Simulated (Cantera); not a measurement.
A freely propagating, adiabatic, planar premixed flame of CH4 : H2 : O2 : N2 = 1 : 0.061 : 2.23 : 8.39 (molar parts), equivalence ratio 0.91, unburnt at 500 K and 1.48 atm; mixture-averaged transport, grid criteria slope 0.08 and curve 0.16, no radiation.

Detailed kinetics in Cantera: GRI-Mech 3.0 (53 species, 325 reactions). Burning velocities carry a grid error of a few per cent, more on coarse grids.

Question: What does this change do: 0.73 parts CO2 added?

Answer: 
| quantity | before | after |
|---|---|---|
| laminar burning velocity | 78.2 cm/s | 52.1 cm/s |
| thermal thickness | 0.268 mm | 0.353 mm |
| peak x(CH2CO) | 0.000103 | 9.57e-5 |
| peak x(H2O2) | 2.45e-5 | 2.73e-5 |
| peak x(CO) | 0.0425 | 0.0395 |

Question: What does this change do: O2 2.23 to 1.7 parts?

Answer: 
```
quantity                     before      after
------------------------  ---------  ---------
laminar burning velocity  78.2 cm/s  40.9 cm/s
thermal thickness          0.268 mm   0.416 mm
peak x(CH2CO)              0.000103   0.000168
peak x(H2O2)                2.45e-5    1.61e-5
peak x(CO)                   0.0425     0.0474
```

Question: What does this change do: 0.24 parts CO2 added?

Answer: 
```
quantity                     before      after
------------------------  ---------  ---------
laminar burning velocity  78.2 cm/s  68.1 cm/s
thermal thickness          0.268 mm   0.294 mm
peak x(CH2CO)              0.000103   0.000100
peak x(H2O2)                2.45e-5    2.58e-5
peak x(CO)                   0.0425     0.0416
```
